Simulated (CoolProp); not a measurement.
A simple Rankine cycle with 1-butene: condensing at 291.15 K, boiler at 2.13 MPa, turbine inlet 387.5 K, turbine efficiency 0.9, pump efficiency 0.6, no recuperator. Each further row changes one setting.

Model: reference Helmholtz-energy equation of state, Lemmon 2005, in CoolProp. It is a short technical equation, of lower accuracy than the large ones.

```csv
case,thermal efficiency (%),net work (kJ/kg),heat in (kJ/kg),turbine exit temperature (K),volume ratio over the turbine
as stated,16.5,78.2,473,307.8,9.76
turbine inlet 407.5 K,16.7,87.7,524,332.0,9.20
condensing temperature 283.15 K,17.9,88.0,491,300.2,12.5
boiler pressure 1.49 MPa,14.6,73.2,500,326.6,6.22
turbine efficiency 0.8,14.6,69.0,473,313.4,9.97
```
